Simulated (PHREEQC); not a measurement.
PHREEQC input (ion-association model, phreeqc.dat):

```
SOLUTION 1
  temp 25
  units mol/kgw
  pH 7 charge
  C(4) 0.0124
  Na 0.0124
  K 0.0062
  Cl 0.00082
  Li 0.00082
END
```

Output (species under 1e-12 mol/kgw left out):

```
Initial solution 1.

-----------------------------Solution composition------------------------------

	Elements           Molality       Moles

	C(4)              1.240e-02   1.240e-02
	Cl                8.200e-04   8.200e-04
	K                 6.200e-03   6.200e-03
	Li                8.200e-04   8.200e-04
	Na                1.240e-02   1.240e-02

----------------------------Description of solution----------------------------

                                       pH  =  10.075      Charge balance
                                       pe  =   4.000
    Specific Conductance (µS/cm,  25°C)  = 1943
                        Density (g/cm³)  =   0.99817
                               Volume (L)  =   1.00315
                        Activity of water  =   0.999
                 Ionic strength (mol/kgw)  =   2.412e-02
                       Mass of water (kg)  =   1.000e+00
                 Total alkalinity (eq/kg)  =   1.860e-02
                       Total CO2 (mol/kg)  =   1.240e-02
                       Temperature (°C)  =  25.00
                  Electrical balance (eq)  =   5.421e-16
 Percent error, 100*(Cat-|An|)/(Cat+|An|)  =   0.00
                               Iterations  =   8
                                  Total H  = 1.110189e+02
                                  Total O  = 5.554356e+01

----------------------------Distribution of species----------------------------

                                               Log       Log       Log    mole V
   Species          Molality    Activity  Molality  Activity     Gamma  cm³/mol

   OH-             1.403e-04   1.202e-04    -3.853    -3.920    -0.067     -3.97
   H+              9.540e-11   8.419e-11   -10.020   -10.075    -0.054      0.00
   H2O             5.551e+01   9.995e-01     1.744    -0.000     0.000     18.07
C(4)          1.240e-02
   HCO3-           6.307e-03   5.467e-03    -2.200    -2.262    -0.062     24.85
   CO3-2           5.395e-03   3.045e-03    -2.268    -2.516    -0.248     -4.79
   NaCO3-          6.656e-04   5.732e-04    -3.177    -3.242    -0.065     -0.80
   NaHCO3          3.091e-05   3.108e-05    -4.510    -4.508     0.002      1.80
   CO2             1.030e-06   1.035e-06    -5.987    -5.985     0.002     34.43
Cl            8.200e-04
   Cl-             8.200e-04   7.037e-04    -3.086    -3.153    -0.066     18.19
K             6.200e-03
   K+              6.200e-03   5.316e-03    -2.208    -2.274    -0.067      9.11
Li            8.200e-04
   Li+             8.200e-04   7.131e-04    -3.086    -3.147    -0.061     -1.29
Na            1.240e-02
   Na+             1.170e-02   1.011e-02    -1.932    -1.995    -0.064     -1.30
   NaCO3-          6.656e-04   5.732e-04    -3.177    -3.242    -0.065     -0.80
   NaHCO3          3.091e-05   3.108e-05    -4.510    -4.508     0.002      1.80

------------------------------Saturation indices-------------------------------

  Phase               SI** log IAP   log K(298 K,   1 atm)

  CO2(g)           -4.52     -5.98   -1.47  CO2
  H2(g)           -28.20    -31.30   -3.10  H2
  H2O(g)           -1.50     -0.00    1.50  H2O
  Halite           -6.72     -5.15    1.57  NaCl
  O2(g)           -26.89    -29.78   -2.89  O2
  Sylvite          -6.33     -5.43    0.90  KCl

**For a gas, SI = log10(fugacity). Fugacity = pressure * phi / 1 atm.
  For ideal gases, phi = 1.
```

Precipitation was switched off in this run. Rows of some solids may be left out of the saturation table. The pe isn't typed and stays at its default of 4, so the indices of metals, sulfur and redox gases mean little.
